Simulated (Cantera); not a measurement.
Cantera run:

```python
import numpy as np
import cantera as ct

gas_names = [...]  # 93 gases of nasa_gas.yaml made of C, H, N, Ti
cond_names = """
    C(gr) C6H6(L) C7H8(L) C8H18(L),n-octa Ti(a) Ti(b) Ti(L) TiC(s) TiC(L) TiN(s) TiN(L)
""".split()


# ... load() reads the species with a 1 bar reference pressure and builds the phases ...
atoms = {
    'Ti(NMe2)4': {'Ti': 1, 'C': 8, 'H': 24, 'N': 4},
    'N2': {'N': 2},
}
top_T = {'C(gr)': 4500}  # K; cautious upper limits of use, not melting points


# ... equilibrate(T, P, feed) seeds the gas with the atoms and calls Mixture.equilibrate('TP', solver="vcs", rtol=1e-11, max_steps=5000) ...
results = []
feed = {'Ti(NMe2)4': 1, 'N2': 11}  # mol
P = 1333.22  # Pa
for T in [1348, 1448, 1548, 1648, 1748, 1848, 1948]:
    mix = equilibrate(T, P, feed)
    results.append((T, P, feed, dict(zip(mix.species_names, mix.species_moles))))

top = {s: max(r[3][s] / sum(r[3][g] for g in gas_names) for r in results) for s in gas_names}
cols = sorted((s for s in top if top[s] > 0.001), key=lambda s: -top[s])[:8]
seen = [c for c in cond_names if any(r[3].get(c, 0) > 1e-12 for r in results)]
print("log10 of partial pressures in bar; condensed amounts in mol")
print(f"{'T/K':>10s}" + "".join(f"{s[:9]:>10s}" for s in cols + seen))
for T, P, feed, n in results:
    ng = sum(n[g] for g in gas_names)
    print(f"{T:10.4g}" + "".join(f"{np.log10(max(n[s] / ng * P / 1e5, 1e-99)):10.3f}" for s in cols)
          + "".join(f"{n.get(c, 0):10.4g}" for c in seen))
```

It prints:

```
log10 of partial pressures in bar; condensed amounts in mol
       T/K        N2        H2         H       HCN     C(gr)    TiC(s)    TiN(s)
      1348    -2.167    -2.185    -6.728    -5.671     7.996         0         1
      1448    -2.168    -2.185    -6.128    -5.317     7.991         0         1
      1548    -2.159    -2.194    -5.609    -5.010     6.981         1         0
      1648    -2.160    -2.195    -5.148    -4.741     6.964         1         0
      1748    -2.160    -2.196    -4.739    -4.503     6.936         1         0
      1848    -2.161    -2.198    -4.375    -4.293     6.894         1         0
      1948    -2.163    -2.201    -4.048    -4.105     6.832         1         0
```

Equilibrium computed with Cantera from the NASA thermochemical tables; the gas is ideal and each condensed phase is pure. The feed counts by its element totals alone. TiN, TiC: taken at fixed stoichiometry. Condensed phases not in the tables: solid solutions among these carbides, nitrides and lower oxides.
